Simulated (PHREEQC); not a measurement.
PHREEQC input (Pitzer model, pitzer.dat):

```
SOLUTION 1
  temp 20
  units mol/kgw
  pH 7 charge
  Cl 1.238
  Ca 0.55
  Mg 0.069
END
```

Output (species under 1e-12 mol/kgw left out):

```
Initial solution 1.

-----------------------------Solution composition------------------------------

	Elements           Molality       Moles

	Ca                5.500e-01   5.500e-01
	Cl                1.238e+00   1.238e+00
	Mg                6.900e-02   6.900e-02

----------------------------Description of solution----------------------------

                                       pH  =   6.585      Charge balance
                                       pe  =   4.000
    Specific Conductance (µS/cm,  20°C)  = 64894
                        Density (g/cm³)  =   1.05168
                               Volume (L)  =   1.01515
                        Activity of water  =   0.969
                 Ionic strength (mol/kgw)  =   1.857e+00
                       Mass of water (kg)  =   1.000e+00
                 Total alkalinity (eq/kg)  =   1.885e-17
                       Temperature (°C)  =  20.00
                  Electrical balance (eq)  =  -6.915e-15
 Percent error, 100*(Cat-|An|)/(Cat+|An|)  =  -0.00
                               Iterations  =   8
                         Gamma iterations  =   4
                      Osmotic coefficient  =   0.94975
                         Density of water  =   0.99820
                                  Total H  = 1.110124e+02
                                  Total O  = 5.550622e+01

----------------------------Distribution of species----------------------------

                                                    MacInnes  MacInnes
                                MacInnes       Log       Log       Log    mole V
   Species          Molality    Activity  Molality  Activity     Gamma  cm³/mol

   H+              2.392e-07   2.598e-07    -6.621    -6.585     0.036      0.00
   OH-             1.513e-07   2.552e-08    -6.820    -7.593    -0.773     -1.11
   H2O             5.551e+01   9.687e-01     1.744    -0.014     0.000     18.05
Ca            5.500e-01
   Ca+2            5.500e-01   1.606e-01    -0.260    -0.794    -0.535    -16.19
Cl            1.238e+00
   Cl-             1.238e+00   7.084e-01     0.093    -0.150    -0.242     19.07
Mg            6.900e-02
   Mg+2            6.900e-02   2.315e-02    -1.161    -1.635    -0.474    -19.57
   MgOH+           8.798e-08   8.598e-08    -7.056    -7.066    -0.010     (0)

------------------------------Saturation indices-------------------------------

  Phase               SI** log IAP   log K(293 K,   1 atm)

  Bischofite       -6.67     -2.02    4.65  MgCl2:6H2O
  Brucite          -5.88    -16.82  -10.94  Mg(OH)2
  H2O(g)           -1.65     -0.01    1.63  H2O
  MgCl2_2H2O      -16.94     -1.96   14.98  MgCl2:2H2O
  MgCl2_4H2O       -9.07     -1.99    7.08  MgCl2:4H2O
  Portlandite     -10.79    -15.98   -5.19  Ca(OH)2

**For a gas, SI = log10(fugacity). Fugacity = pressure * phi / 1 atm.
  For ideal gases, phi = 1.
```

This is a speciation only: nothing precipitates in the calculation. Complexes and solids missing from the database can't appear. Rows of some solids may be left out of the saturation table. The pe isn't typed and stays at its default of 4, so the indices of metals, sulfur and redox gases mean little.
